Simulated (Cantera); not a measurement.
Reactions in the system H-N-O-Zr

Cantera with NASA thermochemical tables; ideal gases at 1 bar, condensed phases pure. Values are per mole of reaction as written; species without (g) are pure solids or liquids, kept so even where they would boil at 1 bar.

3 H₂O₂(g) + N₂(g) + 3 Zr = 3 ZrO₂ + 2 NH₃(g)

| T (K) | ΔH° (kJ) | ΔS° (J/K) | ΔG° (kJ) | log10 K | condensed phases |
|---|---|---|---|---|---|
| 1348 | -2957.4 | -445.9 | -2356.3 | 91.30 | Zr(β), ZrO₂(monoclinic) |
| 1423 | -2954.4 | -443.7 | -2323.0 | 85.27 | Zr(β), ZrO₂(monoclinic) |
| 1498 | -2933.9 | -429.8 | -2290.0 | 79.85 | Zr(β), ZrO₂(tetragonal) |
| 1573 | -2932.3 | -428.8 | -2257.8 | 74.97 | Zr(β), ZrO₂(tetragonal) |
| 1648 | -2930.8 | -427.9 | -2225.7 | 70.54 | Zr(β), ZrO₂(tetragonal) |
| 1723 | -2929.5 | -427.1 | -2193.6 | 66.50 | Zr(β), ZrO₂(tetragonal) |
